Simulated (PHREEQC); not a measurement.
Make-up at 25 °C: 0.18 mol SrCl2 and 0.0077 mol Na2SO4 per kg of water. Closed to the air; pH follows from the charge balance.

Equilibrium calculation in PHREEQC: ion-association model, wateq4f.dat.

Each row changes one thing in this solution. Precipitation was switched off in this run.

| case | pH | ionic strength (mol/kgw) | SO4-2 (mol/kgw) | NaSO4- (mol/kgw) | HSO4- (mol/kgw) | SI of Halite (NaCl) | SI of Mirabilite (Na2SO4:10H2O) |
|---|---|---|---|---|---|---|---|
| as made | 6.93 | 0.545 | 0.00304 | 4.78e-5 | 1.04e-8 | -4.19 | -6.08 |
| SrCl2 from 0.18 to 0.198 mol/kgw | 6.93 | 0.598 | (withheld) | 4.55e-5 | 1.00e-8 | -4.15 | -6.10 |
| SrCl2 replaced by CdCl2 at the same molality | (withheld) | 0.204 | (withheld) | 0.000101 | 8.59e-7 | -4.47 | -5.68 |
| temperature from 25 to 50 °C | 6.61 | 0.543 | 0.00278 | 4.73e-5 | (withheld) | -4.25 | -7.23 |
| 0.074 mol/kgw (NH4)2SO4 added | 5.29 | 0.613 | 0.0324 | 0.000476 | (withheld) | -4.20 | -5.11 |

**Question.** What belongs in the gaps?

**Answer.** 
- SrCl2 from 0.18 to 0.198 mol/kgw, SO4-2 (mol/kgw): 0.00298
- SrCl2 replaced by CdCl2 at the same molality, pH: 5.32
- SrCl2 replaced by CdCl2 at the same molality, SO4-2 (mol/kgw): 0.00457
- temperature from 25 to 50 °C, HSO4- (mol/kgw): 3.45e-8
- 0.074 mol/kgw (NH4)2SO4 added, HSO4- (mol/kgw): 4.63e-6

Some of these states are supersaturated (in Celestite, for instance). Away from 25 °C the constants follow the database's enthalpies or fits; those with neither stay at their 25 °C values.
